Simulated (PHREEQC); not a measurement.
Part of a PHREEQC output (ion-association model, wateq4f.dat) (species under 1e-09 mol/kgw left out):

```
Initial solution 1.

-----------------------------Solution composition------------------------------

	Elements           Molality       Moles

	C(4)              1.500e-04   1.500e-04
	Cl                3.100e-03   3.100e-03
	Fe(3)             6.000e-02   6.000e-02
	N(-3)             1.500e-04   1.500e-04
	S(6)              9.000e-02   9.000e-02
	Tma               3.100e-03   3.100e-03

----------------------------Description of solution----------------------------

                                       pH  =   2.626      Charge balance
                                       pe  =   4.000
                        Activity of water  =   0.998
                 Ionic strength (mol/kgw)  =   1.128e-01
                       Mass of water (kg)  =   1.000e+00
                 Total alkalinity (eq/kg)  =  -1.198e-01
                       Total CO2 (mol/kg)  =   1.500e-04
                       Temperature (°C)  =  25.00
                  Electrical balance (eq)  =  -1.775e-13
 Percent error, 100*(Cat-|An|)/(Cat+|An|)  =  -0.00
                               Iterations  =  15
                                  Total H  = 1.110257e+02
                                  Total O  = 5.587295e+01

----------------------------Distribution of species----------------------------

                                               Log       Log       Log    mole V
   Species          Molality    Activity  Molality  Activity     Gamma  cm³/mol

   H+              2.883e-03   2.365e-03    -2.540    -2.626    -0.086      0.00
   H2O             5.551e+01   9.984e-01     1.744    -0.001     0.000     18.07
C(4)          1.500e-04
   CO2             1.500e-04   1.539e-04    -3.824    -3.813     0.011     (0)
   HCO3-           3.700e-08   2.890e-08    -7.432    -7.539    -0.107     (0)
Cl            3.100e-03
   Cl-             3.038e-03   2.295e-03    -2.517    -2.639    -0.122     (0)
   FeCl+2          6.144e-05   2.222e-05    -4.212    -4.653    -0.442     (0)
   FeCl2+          2.941e-07   2.278e-07    -6.531    -6.642    -0.111     (0)
Fe(3)         6.000e-02
   FeSO4+          4.269e-02   3.310e-02    -1.370    -1.480    -0.110     (0)
   Fe(SO4)2-       8.802e-03   6.817e-03    -2.055    -2.166    -0.111     (0)
   FeOH+2          2.417e-03   8.742e-04    -2.617    -3.058    -0.442     (0)
   Fe+3            1.904e-03   3.207e-04    -2.720    -3.494    -0.774     (0)
   Fe2(OH)2+4      1.227e-03   2.057e-05    -2.911    -4.687    -1.776     (0)
   FeHSO4+2        5.826e-04   2.096e-04    -3.235    -3.679    -0.444     (0)
   Fe3(OH)4+5      3.123e-04   5.251e-07    -3.505    -6.280    -2.774     (0)
   Fe(OH)2+        1.565e-04   1.222e-04    -3.806    -3.913    -0.107     (0)
   FeCl+2          6.144e-05   2.222e-05    -4.212    -4.653    -0.442     (0)
   FeCl2+          2.941e-07   2.278e-07    -6.531    -6.642    -0.111     (0)
   Fe(OH)3         6.475e-09   6.645e-09    -8.189    -8.177     0.011     (0)
N(-3)         1.500e-04
   NH4+            1.338e-04   1.036e-04    -3.874    -3.985    -0.111     (0)
   NH4SO4-         1.620e-05   1.257e-05    -4.790    -4.901    -0.110     (0)
S(6)          9.000e-02
   FeSO4+          4.269e-02   3.310e-02    -1.370    -1.480    -0.110     (0)
   SO4-2           2.629e-02   9.413e-03    -1.580    -2.026    -0.446     (0)
   Fe(SO4)2-       8.802e-03   6.817e-03    -2.055    -2.166    -0.111     (0)
   HSO4-           2.817e-03   2.164e-03    -2.550    -2.665    -0.114     (0)
   FeHSO4+2        5.826e-04   2.096e-04    -3.235    -3.679    -0.444     (0)
   NH4SO4-         1.620e-05   1.257e-05    -4.790    -4.901    -0.110     (0)
Tma           3.100e-03
   Tma+            3.100e-03   2.358e-03    -2.509    -2.627    -0.119     (0)

------------------------------Saturation indices-------------------------------

  Phase               SI** log IAP   log K(298 K,   1 atm)

  CO2(g)           -2.34     -3.81   -1.47  CO2
  Fe(OH)2.7Cl.3     5.84      2.80   -3.04  Fe(OH)2.7Cl0.3
  Fe(OH)3(a)       -0.51      4.38    4.89  Fe(OH)3
  Goethite          5.38      4.38   -1.00  FeOOH
  H2(g)           -13.25    -16.40   -3.15  H2
  H2O(g)           -1.51     -0.00    1.51  H2O
  Hematite         12.78      8.77   -4.01  Fe2O3
  JarositeH         3.98     -1.41   -5.39  (H3O)Fe3(SO4)2(OH)6
  Maghemite         2.38      8.77    6.39  Fe2O3
  NH3(g)          -12.37    -10.60    1.77  NH3
  O2(g)           -56.68    -59.58   -2.89  O2

**For a gas, SI = log10(fugacity). Fugacity = pressure * phi / 1 atm.
  For ideal gases, phi = 1.
```

What share of the N does its main species hold, and what mean charge does dissolved N carry?

NH4+ holds 89 % of the N; over all its species the charge per N is 0.78.

No solid was allowed to form. Saturation is exceeded, for instance for Hematite (slow to form), Goethite (slow to form); the values hold only as long as no solid forms. (CH3)4N+ isn't in the database: it is added as a free cation with an ion size of 4 Å. Rows of some solids may be left out of the saturation table. The pe isn't typed and stays at its default of 4, so the indices of metals, sulfur and redox gases mean little.
